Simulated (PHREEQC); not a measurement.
**Brine (model solution)**

Solution (68 °C): 2.2 mol MgSO4 per kg of water. Closed to the air; pH follows from the charge balance.

The numbers come from PHREEQC with the Pitzer model, pitzer.dat.

Q: Give the saturation index SI = log(IAP/K) of Epsomite (MgSO4:7H2O), Hexahydrite (MgSO4:6H2O), Kieserite (MgSO4:H2O), before anything precipitates. Which could form?

A: Epsomite -0.84; Hexahydrite -0.74; Kieserite -1.13. All of them are undersaturated.

Away from 25 °C the constants follow the database's enthalpies or fits; those with neither stay at their 25 °C values.
